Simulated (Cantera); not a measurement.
Standard-state values (1 bar) from the NASA 1993 polynomials, evaluated with Cantera. Values are per mole of reaction as written; species without (g) are pure solids or liquids, kept so even where they would boil at 1 bar. VO: taken at fixed stoichiometry.

VO + V₂O₅ ⇌ 3 VO₂(g)

| T (K) | ΔH° (kJ) | ΔS° (J/K) | ΔG° (kJ) | log10 K | condensed phases |
|---|---|---|---|---|---|
| 300 | 1284.4 | 625.9 | 1096.6 | -190.94 | VO(s), V₂O₅(s) |
| 1450 | 1134.8 | 449.3 | 483.4 | -17.41 | VO(s), V₂O₅(l) |
| 1550 | 1126.0 | 443.4 | 438.7 | -14.79 | VO(s), V₂O₅(l) |
| 1650 | 1117.1 | 437.8 | 394.7 | -12.49 | VO(s), V₂O₅(l) |
| 1750 | 1108.1 | 432.5 | 351.2 | -10.48 | VO(s), V₂O₅(l) |
| 1850 | 1099.0 | 427.4 | 308.2 | -8.70 | VO(s), V₂O₅(l) |
| 1950 | ? | ? | ? | ? | VO(s), V₂O₅(l) |
| 2050 | 1080.3 | 417.9 | 223.6 | -5.70 | VO(s), V₂O₅(l) |
| 2150 | ? | ? | ? | ? | VO(l), V₂O₅(l) |
| 2250 | ? | ? | ? | ? | VO(l), V₂O₅(l) |
| 2350 | ? | ? | ? | ? | VO(l), V₂O₅(l) |

**Question.** Complete the blanks.

**Answer.** 
- 1950, ΔH° (kJ): 1089.7
- 1950, ΔS° (J/K): 422.6
- 1950, ΔG° (kJ): 265.7
- 1950, log10 K: -7.12
- 2150, ΔH° (kJ): 1017.7
- 2150, ΔS° (J/K): 387.6
- 2150, ΔG° (kJ): 184.4
- 2150, log10 K: -4.48
- 2250, ΔH° (kJ): 1009.6
- 2250, ΔS° (J/K): 383.9
- 2250, ΔG° (kJ): 145.8
- 2250, log10 K: -3.38
- 2350, ΔH° (kJ): 1001.6
- 2350, ΔS° (J/K): 380.4
- 2350, ΔG° (kJ): 107.6
- 2350, log10 K: -2.39
